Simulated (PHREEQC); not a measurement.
PHREEQC input (ion-association model, wateq4f.dat):

```
SOLUTION 1
  temp 20
  units mol/kgw
  pH 7 charge
  F 0.0547
  N(-3) 0.0067
  S(6) 0.082
END
```

Output (species under 1e-12 mol/kgw left out):

```
Initial solution 1.

-----------------------------Solution composition------------------------------

	Elements           Molality       Moles

	F                 5.470e-02   5.470e-02
	N(-3)             6.700e-03   6.700e-03
	S(6)              8.200e-02   8.200e-02

----------------------------Description of solution----------------------------

                                       pH  =   1.104      Charge balance
                                       pe  =   4.000
                        Activity of water  =   0.996
                 Ionic strength (mol/kgw)  =   1.218e-01
                       Mass of water (kg)  =   1.000e+00
                 Total alkalinity (eq/kg)  =  -2.120e-01
                       Temperature (°C)  =  20.00
                  Electrical balance (eq)  =  -4.790e-14
 Percent error, 100*(Cat-|An|)/(Cat+|An|)  =  -0.00
                               Iterations  =   9
                                  Total H  = 1.112512e+02
                                  Total O  = 5.583422e+01

----------------------------Distribution of species----------------------------

                                               Log       Log       Log    mole V
   Species          Molality    Activity  Molality  Activity     Gamma  cm³/mol

   H+              9.606e-02   7.863e-02    -1.017    -1.104    -0.087      0.00
   H2O             5.551e+01   9.960e-01     1.744    -0.002     0.000     18.05
F             5.470e-02
   HF              4.245e-02   4.365e-02    -1.372    -1.360     0.012     (0)
   H2F2            5.770e-03   5.934e-03    -2.239    -2.227     0.012     (0)
   F-              5.410e-04   4.047e-04    -3.267    -3.393    -0.126     (0)
   HF2-            8.689e-05   6.500e-05    -4.061    -4.187    -0.126     (0)
N(-3)         6.700e-03
   NH4+            6.154e-03   4.751e-03    -2.211    -2.323    -0.112     (0)
   NH4SO4-         5.458e-04   4.215e-04    -3.263    -3.375    -0.112     (0)
   NH3             2.404e-11   2.404e-11   -10.619   -10.619     0.000     (0)
S(6)          8.200e-02
   HSO4-           6.187e-02   4.731e-02    -1.209    -1.325    -0.117     (0)
   SO4-2           1.959e-02   6.886e-03    -1.708    -2.162    -0.454     (0)
   NH4SO4-         5.458e-04   4.215e-04    -3.263    -3.375    -0.112     (0)

------------------------------Saturation indices-------------------------------

  Phase               SI** log IAP   log K(293 K,   1 atm)

  H2(g)           -10.21    -13.34   -3.13  H2
  H2O(g)           -1.64     -0.00    1.64  H2O
  NH3(g)          -12.49    -10.62    1.87  NH3
  O2(g)           -64.50    -67.35   -2.85  O2

**For a gas, SI = log10(fugacity). Fugacity = pressure * phi / 1 atm.
  For ideal gases, phi = 1.
```

This is a speciation only: nothing precipitates in the calculation. wateq4f.dat counts part of the HF as a dimer, H2F2, which phreeqc.dat doesn't know; its constant is uncertain. Rows of some solids may be left out of the saturation table. The pe isn't typed and stays at its default of 4, so the indices of metals, sulfur and redox gases mean little.
